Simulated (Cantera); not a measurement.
An isothermal, constant-pressure homogeneous reactor starts with CH4 : CO2 = 1 : 1.9 (molar parts), at 2023 K and 2100000 Pa.

Detailed kinetics in Cantera: GRI-Mech 3.0 (53 species, 325 reactions). The pressure lies above the range GRI-Mech 3.0 was tuned for (to about 10 atm).

x: mole fraction; the columns are a selection and need not sum to one.

```csv
t (s),x CH4,x CO2,x HCO,x H2O2,x HO2,x CH2O
8.00e-5,0.0705,0.367,3.31e-7,1.32e-10,5.59e-11,5.15e-5
0.000207,0.0271,0.225,4.02e-7,3.42e-10,6.82e-11,4.09e-5
0.000533,0.0156,0.152,4.96e-7,3.05e-10,4.78e-11,2.10e-5
0.00138,0.0126,0.107,6.14e-7,1.54e-10,2.11e-11,8.65e-6
0.00355,0.00831,0.0751,7.37e-7,7.73e-11,9.77e-12,3.61e-6
0.00917,(withheld),0.0583,8.15e-7,4.78e-11,5.86e-12,(withheld)
0.0237,(withheld),0.0540,8.37e-7,4.17e-11,5.07e-12,1.31e-6
0.0611,1.55e-6,0.0538,8.40e-7,4.18e-11,5.08e-12,1.28e-6
0.158,1.54e-6,0.0538,8.40e-7,4.18e-11,5.08e-12,1.28e-6
0.407,1.54e-6,0.0538,8.40e-7,4.18e-11,5.08e-12,1.28e-6
1.05,1.54e-6,0.0538,8.40e-7,4.18e-11,5.08e-12,1.28e-6
2.71,1.54e-6,0.0538,8.40e-7,4.18e-11,5.08e-12,1.28e-6
7.00,1.54e-6,0.0538,8.40e-7,4.18e-11,5.08e-12,1.28e-6
```

Problem. Some entries are withheld; supply them.

Solution. 
- 0.00917, x CH4: 0.00324
- 0.00917, x CH2O: 1.86e-6
- 0.0237, x CH4: 0.000182
